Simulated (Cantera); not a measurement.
## Fluorocarbon and chlorocarbon gases: CH₂F₂ + Si + H₂

Feed: 1 mol CH₂F₂, a varied amount of Si, 0.77 mol H₂, held at 71.0 mbar.

These are equilibrium values from Cantera (NASA tables, ideal gas, pure condensed phases), not measurements of a reactor. Candidate condensed phases: C, C₆H₆, C₇H₈, C₈H₁₈, Si, SiC; 113 gas species. Mutual solubility and eutectic melting of coexisting phases are not modelled. The tables' values for SiF₂, SiF₃ are old estimates. Rates play no part.

### Question
Map the stable condensed phases over T = 650, 750, 850, 950, 1050, 1150, 1250, 1350, 1450, 1550, 1650, 1750, 1850, 1950 °C and n(Si) in mol = 0.2, 0.25, 0.31, 0.38, 0.47, 0.57, 0.71, 0.87, 1.1, 1.3, 1.6.

### Answer
```
T in °C \ n(Si) in mol
          0.2 0.25 0.31 0.38 0.47 0.57 0.71 0.87  1.1  1.3  1.6
   1950     A    A    A    A    A    A    B    B    B    B    B
   1850     A    A    A    A    A    A    B    B    B    B    B
   1750     A    A    A    A    A    A    B    B    B    B    C
   1650     A    A    A    A    A    B    B    B    B    B    C
   1550     A    A    A    A    A    B    B    B    B    B    C
   1450     A    A    A    A    A    B    B    B    B    B    C
   1350     A    A    A    A    A    B    B    B    B    B    D
   1250     A    A    A    A    A    B    B    B    B    B    D
   1150     A    A    A    A    A    B    B    B    B    B    D
   1050     A    A    A    A    A    B    B    B    B    B    D
    950     A    A    A    A    A    B    B    B    B    B    D
    850     A    A    A    A    A    B    B    B    B    B    D
    750     A    A    A    A    A    B    B    B    B    B    D
    650     A    A    A    A    A    B    B    B    B    B    D
```
A: C; B: C + SiC; C: SiC; D: Si + SiC.
